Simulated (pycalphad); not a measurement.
All values are pycalphad results on the COST 507 light-alloy database (1999) (1 atm), not direct measurements. The database dates from 1999; later assessments differ in places, in temperatures and in the compounds included.

Question: Which phases does C-5 at.% Si hold at 1900 K, with what compositions and amounts?

Answer: graphite with none at.% Si and CSI with 50.0 at.% Si. The lever rule gives (5 − 0.0)/(50.0 − 0.0) = 0.10 of CSI and 0.90 of graphite.

Question: Which phases does C-62 at.% Si hold at 1433 K, with what compositions and amounts?

Answer: CSI with 50.0 at.% Si and diamond (Si) with >99.99 at.% Si. The lever rule gives (62 − 50.0)/(100.0 − 50.0) = 0.24 of diamond (Si) and 0.76 of CSI.

Question: Which phases does C-43 at.% Si hold at 1247 K, with what compositions and amounts?

Answer: graphite with none at.% Si and CSI with 50.0 at.% Si. The lever rule gives (43 − 0.0)/(50.0 − 0.0) = 0.86 of CSI and 0.14 of graphite.

Question: Which phases does C-71 at.% Si hold at 1060 K, with what compositions and amounts?

Answer: CSI with 50.0 at.% Si and diamond (Si) with >99.99 at.% Si. The lever rule gives (71 − 50.0)/(100.0 − 50.0) = 0.42 of diamond (Si) and 0.58 of CSI.

Database names, with the compositions (at.%) that they take in these runs: CSI: C 50 Si 50. An entry "none" or "no" means that the model of the phase leaves that element out.
